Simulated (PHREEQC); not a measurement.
Part of a PHREEQC output (ion-association model, phreeqc.dat) (species under 1e-09 mol/kgw left out):

```
Initial solution 1.

-----------------------------Solution composition------------------------------

	Elements           Molality       Moles

	Mg                2.800e-02   2.800e-02
	S(6)              3.750e-02   3.750e-02
	Zn                3.100e-03   3.100e-03

----------------------------Description of solution----------------------------

                                       pH  =   2.217      Charge balance
                                       pe  =   4.000
    Specific Conductance (µS/cm,  25°C)  = 5875
                        Density (g/cm³)  =   1.00131
                               Volume (L)  =   1.00318
                        Activity of water  =   0.999
                 Ionic strength (mol/kgw)  =   7.947e-02
                       Mass of water (kg)  =   1.000e+00
                 Total alkalinity (eq/kg)  =  -1.280e-02
                       Temperature (°C)  =  25.00
                  Electrical balance (eq)  =   7.654e-13
 Percent error, 100*(Cat-|An|)/(Cat+|An|)  =   0.00
                               Iterations  =  10
                                  Total H  = 1.110252e+02
                                  Total O  = 5.565622e+01

----------------------------Distribution of species----------------------------

                                               Log       Log       Log    mole V
   Species          Molality    Activity  Molality  Activity     Gamma  cm³/mol

   H+              7.274e-03   6.072e-03    -2.138    -2.217    -0.078      0.00
   H2O             5.551e+01   9.989e-01     1.744    -0.000     0.000     18.07
Mg            2.800e-02
   Mg+2            1.611e-02   6.948e-03    -1.793    -2.158    -0.365    -21.20
   MgSO4           1.189e-02   1.211e-02    -1.925    -1.917     0.008      5.84
S(6)          3.750e-02
   SO4-2           1.852e-02   7.436e-03    -1.732    -2.129    -0.396     15.46
   MgSO4           1.189e-02   1.211e-02    -1.925    -1.917     0.008      5.84
   HSO4-           5.526e-03   4.390e-03    -2.258    -2.358    -0.100     40.51
   ZnSO4           1.193e-03   1.215e-03    -2.923    -2.916     0.008     21.71
   Zn(SO4)2-2      1.844e-04   7.342e-05    -3.734    -4.134    -0.400    -11.61
Zn            3.100e-03
   Zn+2            1.723e-03   6.969e-04    -2.764    -3.157    -0.393    -24.74
   ZnSO4           1.193e-03   1.215e-03    -2.923    -2.916     0.008     21.71
   Zn(SO4)2-2      1.844e-04   7.342e-05    -3.734    -4.134    -0.400    -11.61

------------------------------Saturation indices-------------------------------

  Phase               SI** log IAP   log K(298 K,   1 atm)

  H2(g)           -12.48    -15.58   -3.10  H2
  H2O(g)           -1.50     -0.00    1.50  H2O
  O2(g)           -58.32    -61.21   -2.89  O2
  Zn(OH)2(e)      -10.22      1.28   11.50  Zn(OH)2

**For a gas, SI = log10(fugacity). Fugacity = pressure * phi / 1 atm.
  For ideal gases, phi = 1.
```

Problem. What share of the Zn does its main species hold, and what mean charge does dissolved Zn carry?

Solution. Zn+2 holds 56 % of the Zn; over all its species the charge per Zn is 0.99.

Precipitation was switched off in this run. Complexes and solids missing from the database can't appear. Rows of some solids may be left out of the saturation table. The pe isn't typed and stays at its default of 4, so the indices of metals, sulfur and redox gases mean little.
